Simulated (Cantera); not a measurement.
Feed: 1 mol Si, 0.0015 mol H2O, a varied amount of H2, held at 0.133 bar.

Method: chemical equilibrium by Gibbs-energy minimisation in Cantera with the NASA 1993 tables (ideal gas, pure condensed phases). Candidate condensed phases: H2O, Si, SiO2; 18 gas species. Mutual solubility and eutectic melting of coexisting phases are not modelled. The tables hold silica as quartz up to 1696 K and as liquid above; real silica turns to tridymite and cristobalite and melts near 1996 K. Gases not in the tables: Si(OH)4. Rates play no part.

Stable condensed phases, one row left out:

```
T in K \ n(H2) in mol
         3.1 5.8  11  20  37  68 130 230 430 790
   1725    A   A   A   A   A   A   A   A   A   A
   1675    A   A   A   A   A   A   A   A   A   A
   1625    A   A   A   A   A   A   A   A   A   A
   1575    A   A   A   A   A   A   A   A   A   A
   1525    A   A   A   A   A   A   A   A   A   A
   1475    A   A   A   A   A   A   A   A   A   A
   1425    A   A   A   A   A   A   A   A   A   A
   1325    B   B   B   A   A   A   A   A   A   A
   1275    B   B   B   B   B   A   A   A   A   A
   1225    B   B   B   B   B   B   B   A   A   A
   1175    B   B   B   B   B   B   B   B   B   A
```

A: Si; B: Si + SiO2.

Problem. Give the row for 1375 K.

Solution. 3.1: Si + SiO2; 5.8: Si; 11: Si; 20: Si; 37: Si; 68: Si; 130: Si; 230: Si; 430: Si; 790: Si.
